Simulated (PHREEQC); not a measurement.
Model water analysis in mg/kgw, 25 °C, pH 8.08, pe 8.9:

```
constituent              mg/kgw
-----------------------  ------
Na                         5510
K                           567
Ca                          652
Mg                         1250
Cl                        13300
S(6) as SO4                27.9
Alkalinity as HCO3         5.79
Ba                         2.75
O(0) (dissolved oxygen)    8.32
Br                          311
```

Valence states are taken as typed.

Model: ion-association model, wateq4f.dat, run in PHREEQC.

Each row changes one thing in this solution. Precipitation was switched off in this run.

```csv
case,SO4-2 (mol/kgw),HCO3- (mol/kgw),MgOH+ (mol/kgw),CO3-2 (mol/kgw),CO2 (mol/kgw),CaOH+ (mol/kgw),SI of Barite (BaSO4),SI of Magnesite (MgCO3)
as made,0.000136,5.50e-5,9.05e-6,9.13e-7,6.54e-7,1.19e-7,+0.08,-0.45
pH from 8.08 to 7.58 at the same alkalinity,0.000136,6.66e-5,2.86e-6,3.50e-7,2.51e-6,3.76e-8,+0.08,-0.87
Na from 5510 to 2760 mg/kgw,…,5.63e-5,9.15e-6,9.03e-7,6.86e-7,1.21e-7,+0.14,-0.43
Alkalinity from 5.79 to 17.4 mg/kgw,0.000136,…,9.05e-6,2.99e-6,2.14e-6,1.19e-7,+0.08,+0.06
```

Task: Some entries are withheld; supply them.

Result: 
- Na from 5510 to 2760 mg/kgw, SO4-2 (mol/kgw): 0.000139
- Alkalinity from 5.79 to 17.4 mg/kgw, HCO3- (mol/kgw): 0.000180

Some of these states are supersaturated (in Barite, Magnesite (slow to form), for instance).
